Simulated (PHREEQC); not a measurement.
Make-up at 30 °C: 0.12 mol SrCl2, 0.029 mol Na2SO4 and 3.4e-05 mol KCl per kg of water. Closed to the air; pH follows from the charge balance.

Equilibrium calculation in PHREEQC: ion-association model, phreeqc.dat.

```
Property                      Value
--------------------  -------------
ionic strength        0.384 mol/kgw
activity of water             0.993
specific conductance    26100 µS/cm
density                 1.015 g/cm³
```

```
species  molality  activity   log γ
-------  --------  --------  ------
Cl-         0.240     0.160  -0.177
Sr+2        0.105    0.0283  -0.569
Na+        0.0571    0.0411  -0.142
SrSO4      0.0154    0.0168   0.038
SO4-2      0.0127   0.00288  -0.647
NaSO4-   0.000868  0.000612  -0.152
K+        3.33e-5   2.20e-5  -0.180
```

No solid was allowed to form. Saturation is exceeded, for instance for Celestite; the values hold only as long as no solid forms.
